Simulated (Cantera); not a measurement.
Charge: 1 mol C2H4, 0.42 mol O2, 4.2 mol N2, held at 13300 Pa.

Cantera equilibrium calculation (NASA polynomials, part measured and part estimated; ideal gas, pure solids and liquids). Candidate condensed phases: C, C6H6, C7H8, C8H18, H2O; 136 gas species. Equilibrium is a limit: real reactors are often held back by kinetics, nucleation or transport.

**Question.** At 552 °C, list the 4 most abundant gas species with their mole fractions, and the condensed phases.

**Answer.** N2 0.629, H2 0.258, CO 0.0588, H2O 0.0255. Condensed: C(graphite).
